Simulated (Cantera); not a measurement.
Charge: 1 mol C₂F₆, equilibrated at 2748 K and 0.120 bar.

Cantera equilibrium calculation (NASA polynomials, part measured and part estimated; ideal gas, pure solids and liquids). Candidate condensed phases: C; 13 gas species. The feed counts by its element totals alone. The tables' values for C₂F₄ are old estimates; treat these amounts as uncertain. Gases not in the tables: C₂F₆ and larger saturated fluorocarbons. Kinetics and transport are ignored.

Base state: F 0.468, CF₂ 0.458, CF₄ 0.0362, CF 0.0227, CF₃ 0.0147, C₂F₂ 8.78e-5, C₃ 5.69e-5, C 2.29e-5 (mole fractions); condensed: gas only.

What changes in the equilibrium state with this change: temperature from 2748 K to 2225 K?


```csv
species,before,after
CF₄,0.0362,0.795
CF₂,0.458,0.152
F,0.468,0.0360
CF,0.0227,0.000451
CF₃,0.0147,0.0162
C₃,5.69e-5,3.32e-8
C,2.29e-5,1.98e-8
C₂F₂,8.78e-5,4.44e-6
C₂F₄,1.48e-5,2.55e-5
"C(graphite), mol",0,0.380
```

What changes in the equilibrium state with this change: temperature from 2748 K to 1800 K?


```tsv
species	before	after
CF₄	0.0362	0.993
CF₂	0.458	0.00506
CF₃	0.0147	0.00109
F	0.468	0.000665
CF	0.0227	1.02e-6
C₃	5.69e-5	<1e-9
C	2.29e-5	<1e-9
C₂F₂	8.78e-5	1.01e-8
C₂F₄	1.48e-5	9.34e-7
C(graphite), mol	0	0.496
```
